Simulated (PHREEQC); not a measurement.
PHREEQC input (ion-association model, phreeqc.dat):

```
SOLUTION 1
  temp 88
  units mol/kgw
  pH 7 charge
  Cl 0.28
  Mg 0.229
  C(4) 0.0025
  S(6) 0.089
END
```

Output (species under 1e-10 mol/kgw left out):

```
Initial solution 1.

-----------------------------Solution composition------------------------------

	Elements           Molality       Moles

	C(4)              2.500e-03   2.500e-03
	Cl                2.800e-01   2.800e-01
	Mg                2.290e-01   2.290e-01
	S(6)              8.900e-02   8.900e-02

----------------------------Description of solution----------------------------

                                       pH  =   4.493      Charge balance
                                       pe  =   4.000
    Specific Conductance (µS/cm,  88°C)  = 64765
                        Density (g/cm³)  =   0.98764
                               Volume (L)  =   1.03697
                        Activity of water  =   0.991
                 Ionic strength (mol/kgw)  =   4.764e-01
                       Mass of water (kg)  =   1.000e+00
                 Total alkalinity (eq/kg)  =   5.458e-15
                       Total CO2 (mol/kg)  =   2.500e-03
                       Temperature (°C)  =  88.00
                  Electrical balance (eq)  =  -7.159e-14
 Percent error, 100*(Cat-|An|)/(Cat+|An|)  =  -0.00
                               Iterations  =   6
                                  Total H  = 1.110126e+02
                                  Total O  = 5.586732e+01

----------------------------Distribution of species----------------------------

                                               Log       Log       Log    mole V
   Species          Molality    Activity  Molality  Activity     Gamma  cm³/mol

   H+              4.326e-05   3.213e-05    -4.364    -4.493    -0.129      0.00
   OH-             1.861e-08   1.120e-08    -7.730    -7.951    -0.221     -3.41
   H2O             5.551e+01   9.911e-01     1.744    -0.004     0.000     18.64
C(4)          2.500e-03
   CO2             2.400e-03   2.678e-03    -2.620    -2.572     0.048     37.96
   HCO3-           5.310e-05   3.530e-05    -4.275    -4.452    -0.177     27.13
   MgHCO3+         4.588e-05   2.846e-05    -4.338    -4.546    -0.207      6.25
   (CO2)2          5.061e-07   5.648e-07    -6.296    -6.248     0.048     75.91
   MgCO3           6.948e-09   7.753e-09    -8.158    -8.111     0.048    -17.08
   CO3-2           4.149e-10   8.103e-11    -9.382   -10.091    -0.709     -7.40
Cl            2.800e-01
   Cl-             2.800e-01   1.731e-01    -0.553    -0.762    -0.209     18.01
Mg            2.290e-01
   Mg+2            1.541e-01   3.811e-02    -0.812    -1.419    -0.607    -22.55
   MgSO4           7.488e-02   8.356e-02    -1.126    -1.078     0.048      7.09
   MgHCO3+         4.588e-05   2.846e-05    -4.338    -4.546    -0.207      6.25
   MgOH+           6.747e-07   4.676e-07    -6.171    -6.330    -0.159     (0)
   MgCO3           6.948e-09   7.753e-09    -8.158    -8.111     0.048    -17.08
S(6)          8.900e-02
   MgSO4           7.488e-02   8.356e-02    -1.126    -1.078     0.048      7.09
   SO4-2           1.407e-02   2.450e-03    -1.852    -2.611    -0.759     18.85
   HSO4-           5.642e-05   3.953e-05    -4.249    -4.403    -0.155     42.17

------------------------------Saturation indices-------------------------------

  Phase               SI** log IAP   log K(361 K,   1 atm)

  CO2(g)           -0.64     -2.57   -1.93  CO2
  H2(g)           -17.24    -20.36   -3.12  H2
  H2O(g)           -0.20     -0.00    0.20  H2O
  O2(g)           -31.77    -34.88   -3.11  O2

**For a gas, SI = log10(fugacity). Fugacity = pressure * phi / 1 atm.
  For ideal gases, phi = 1.
```

This is a speciation only: nothing precipitates in the calculation. At this temperature some constants are extrapolated from 25 °C, and those without enthalpy data are left unchanged. Rows of some solids may be left out of the saturation table. The pe isn't typed and stays at its default of 4, so the indices of metals, sulfur and redox gases mean little. Solids whose constants lack an enthalpy keep their 25 °C log K in the table.
